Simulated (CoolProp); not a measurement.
Acetone at 285.22 K and 0.013 MPa is compressed adiabatically to 0.0923 MPa with isentropic efficiency 0.6. Each further row changes one setting.

The numbers come from the reference Helmholtz-energy equation of state, Lemmon 2006 in CoolProp. It is a short technical equation, of lower accuracy than the large ones.

```
case             work (kJ/kg)  final temperature (K)  final density (kg/m³)
---------------  ------------  ---------------------  ---------------------
as stated                 146                  390.6                    [?]
efficiency 1             87.5                    [?]                   1.89
efficiency 0.65           [?]                    [?]                   1.72
```

**Question.** Complete the blanks.

**Answer.** 
- as stated, final density (kg/m³): 1.69
- efficiency 1, final temperature (K): 353.6
- efficiency 0.65, work (kJ/kg): 135
- efficiency 0.65, final temperature (K): 383.6
